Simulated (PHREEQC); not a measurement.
Predominance of Cd at 25 °C: total Cd 2e-05 mol/kgw, in an inert sodium salt; pH is set by adding NaOH or an inert acid, and the ionic strength runs from 0.010 to 0.41 mol/kgw over the map. No CO2 enters from the air. The second axis is log10 of total C(4) in mol/kgw; Cd is present as Cd, under 0.21 atm of O2. Only these solids could form: Cd(OH)2, Otavite.  Each point names the form that holds most of the Cd.

Equilibrium calculation in PHREEQC: ion-association model, wateq4f.dat.

**Question.** At log total C(4) = -2.67, how does the predominant form change with pH (grid from 2 to 12, step 0.83)?

**Answer.** Cd+2 at pH 2 to 6.17; Otavite (solid) at pH 7 to 11.17; Cd(OH)2 (solid) at pH 12.

**Question.** At log total C(4) = -4, how does the predominant form change with pH (grid from 2 to 12, step 0.83)?

**Answer.** Cd+2 at pH 2 to 7; Otavite (solid) at pH 7.83 to 10.33; Cd(OH)2 (solid) at pH 11.17 to 12.

Phases and species missing from the database can't appear, and slow reactions may keep a real system off this map.
